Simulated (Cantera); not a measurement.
An isothermal, constant-pressure homogeneous reactor starts with C2H6 : O2 : N2 = 0.0026 : 0.028 : 1 (molar parts), equivalence ratio 0.33, at 1250 K and 1.18 atm.

Computed with Cantera and GRI-Mech 3.0 (53 species, 325 reactions).

x: mole fraction; the columns are a selection and need not sum to one.

```json
[
 {"t (s)": "4.00e-6", "x C2H6": "0.00252", "x O2": "0.0272", "x CH2O": "4.01e-11", "x H": "9.16e-11", "x O": "1.58e-11", "x CH2": "<1e-12"},
 {"t (s)": "1.59e-5", "x C2H6": "0.00252", "x O2": "0.0272", "x CH2O": "6.40e-10", "x H": "7.94e-10", "x O": "2.07e-10", "x CH2": "<1e-12"},
 {"t (s)": "6.28e-5", "x C2H6": "0.00252", "x O2": "0.0272", "x CH2O": "1.02e-8", "x H": "1.35e-8", "x O": "3.86e-9", "x CH2": "1.08e-12"},
 {"t (s)": "0.000249", "x C2H6": "0.00251", "x O2": "0.0272", "x CH2O": "4.49e-7", "x H": "7.22e-7", "x O": "2.08e-7", "x CH2": "1.89e-10"},
 {"t (s)": "0.000986", "x C2H6": "0.000270", "x O2": "0.0246", "x CH2O": "0.000136", "x H": "4.53e-5", "x O": "1.66e-5", "x CH2": "4.14e-7"},
 {"t (s)": "0.00391", "x C2H6": "<1e-12", "x O2": "0.0191", "x CH2O": "<1e-12", "x H": "2.09e-5", "x O": "0.000101", "x CH2": "<1e-12"},
 {"t (s)": "0.0155", "x C2H6": "<1e-12", "x O2": "0.0184", "x CH2O": "<1e-12", "x H": "(withheld)", "x O": "(withheld)", "x CH2": "<1e-12"},
 {"t (s)": "0.0614", "x C2H6": "<1e-12", "x O2": "0.0183", "x CH2O": "<1e-12", "x H": "4.46e-8", "x O": "1.44e-6", "x CH2": "<1e-12"},
 {"t (s)": "0.243", "x C2H6": "<1e-12", "x O2": "0.0183", "x CH2O": "<1e-12", "x H": "9.92e-10", "x O": "1.18e-7", "x CH2": "<1e-12"},
 {"t (s)": "0.964", "x C2H6": "<1e-12", "x O2": "0.0183", "x CH2O": "<1e-12", "x H": "6.01e-11", "x O": "1.98e-8", "x CH2": "<1e-12"},
 {"t (s)": "3.82", "x C2H6": "<1e-12", "x O2": "0.0183", "x CH2O": "<1e-12", "x H": "2.13e-11", "x O": "(withheld)", "x CH2": "<1e-12"},
 {"t (s)": "15.1", "x C2H6": "<1e-12", "x O2": "0.0183", "x CH2O": "<1e-12", "x H": "1.87e-11", "x O": "8.61e-9", "x CH2": "<1e-12"},
 {"t (s)": "60.0", "x C2H6": "<1e-12", "x O2": "0.0183", "x CH2O": "<1e-12", "x H": "1.87e-11", "x O": "8.61e-9", "x CH2": "<1e-12"}
]
```

### Question
Complete the blanks.

### Answer

- 0.0155, x H: 1.58e-6
- 0.0155, x O: 1.66e-5
- 3.82, x O: 9.50e-9
